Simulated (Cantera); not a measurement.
Cantera with NASA thermochemical tables; ideal gases at 1 bar, condensed phases pure. Values are per mole of reaction as written; species without (g) are pure solids or liquids, kept so even where they would boil at 1 bar. TiN: taken at fixed stoichiometry.

2 TiN + 6 TiCl4 → N2(g) + 8 TiCl3

```json
[
 {"T (K)": "300", "ΔH° (kJ)": "[?]", "ΔS° (J/K)": "[?]", "ΔG° (kJ)": "[?]", "log10 K": "[?]"},
 {"T (K)": "373", "ΔH° (kJ)": "[?]", "ΔS° (J/K)": "[?]", "ΔG° (kJ)": "[?]", "log10 K": "[?]"},
 {"T (K)": "423", "ΔH° (kJ)": "-291.4", "ΔS° (J/K)": "-315.0", "ΔG° (kJ)": "-158.1", "log10 K": "19.53"},
 {"T (K)": "473", "ΔH° (kJ)": "-298.6", "ΔS° (J/K)": "-331.0", "ΔG° (kJ)": "-142.0", "log10 K": "15.68"},
 {"T (K)": "523", "ΔH° (kJ)": "-305.7", "ΔS° (J/K)": "-345.3", "ΔG° (kJ)": "-125.1", "log10 K": "12.49"}
]
```

**Question.** Fill in the missing entries.

**Answer.** 
- 300, ΔH° (kJ): -273.9
- 300, ΔS° (J/K): -266.2
- 300, ΔG° (kJ): -194.0
- 300, log10 K: 33.78
- 373, ΔH° (kJ): -284.2
- 373, ΔS° (J/K): -297.0
- 373, ΔG° (kJ): -173.5
- 373, log10 K: 24.29
